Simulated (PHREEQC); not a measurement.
Part of a PHREEQC output (ion-association model, phreeqc.dat) (species under 1e-09 mol/kgw left out):

```
Initial solution 1.

-----------------------------Solution composition------------------------------

	Elements           Molality       Moles

	F                 2.200e-01   2.200e-01
	Na                3.700e-05   3.700e-05
	S(6)              2.900e-01   2.900e-01

----------------------------Description of solution----------------------------

                                       pH  =   0.616      Charge balance
                                       pe  =   4.000
    Specific Conductance (µS/cm,  45°C)  = 139040
                        Density (g/cm³)  =   1.00828
                               Volume (L)  =   1.02437
                        Activity of water  =   0.986
                 Ionic strength (mol/kgw)  =   3.361e-01
                       Mass of water (kg)  =   1.000e+00
                 Total alkalinity (eq/kg)  =  -8.000e-01
                       Temperature (°C)  =  45.00
                  Electrical balance (eq)  =  -1.107e-12
 Percent error, 100*(Cat-|An|)/(Cat+|An|)  =  -0.00
                               Iterations  =  12
                                  Total H  = 1.118124e+02
                                  Total O  = 5.666622e+01

----------------------------Distribution of species----------------------------

                                               Log       Log       Log    mole V
   Species          Molality    Activity  Molality  Activity     Gamma  cm³/mol

   H+              3.137e-01   2.422e-01    -0.504    -0.616    -0.112      0.00
   H2O             5.551e+01   9.860e-01     1.744    -0.006     0.000     18.19
F             2.200e-01
   HF              2.181e-01   2.357e-01    -0.661    -0.628     0.034     13.21
   F-              6.809e-04   4.464e-04    -3.167    -3.350    -0.183     -0.79
   HF2-            6.224e-04   4.500e-04    -3.206    -3.347    -0.141     23.20
   NaF             6.127e-09   6.620e-09    -8.213    -8.179     0.034      7.85
Na            3.700e-05
   Na+             3.594e-05   2.577e-05    -4.444    -4.589    -0.144     -0.03
   NaSO4-          1.058e-06   7.481e-07    -5.976    -6.126    -0.150     18.15
   NaF             6.127e-09   6.620e-09    -8.213    -8.179     0.034      7.85
S(6)          2.900e-01
   HSO4-           2.676e-01   1.935e-01    -0.573    -0.713    -0.141     41.73
   SO4-2           2.240e-02   5.142e-03    -1.650    -2.289    -0.639     18.46
   NaSO4-          1.058e-06   7.481e-07    -5.976    -6.126    -0.150     18.15

------------------------------Saturation indices-------------------------------

  Phase               SI** log IAP   log K(318 K,   1 atm)

  H2(g)            -9.33    -12.46   -3.13  H2
  H2O(g)           -1.03     -0.01    1.03  H2O
  O2(g)           -58.41    -61.42   -3.01  O2

**For a gas, SI = log10(fugacity). Fugacity = pressure * phi / 1 atm.
  For ideal gases, phi = 1.
```

Q: What share of the Na does its main species hold, and what mean charge does dissolved Na carry?

A: Na+ holds 97 % of the Na; over all its species the charge per Na is 0.94.

Precipitation was switched off in this run. At this temperature some constants are extrapolated from 25 °C, and those without enthalpy data are left unchanged. Rows of some solids may be left out of the saturation table. The pe isn't typed and stays at its default of 4, so the indices of metals, sulfur and redox gases mean little. Solids whose constants lack an enthalpy keep their 25 °C log K in the table.
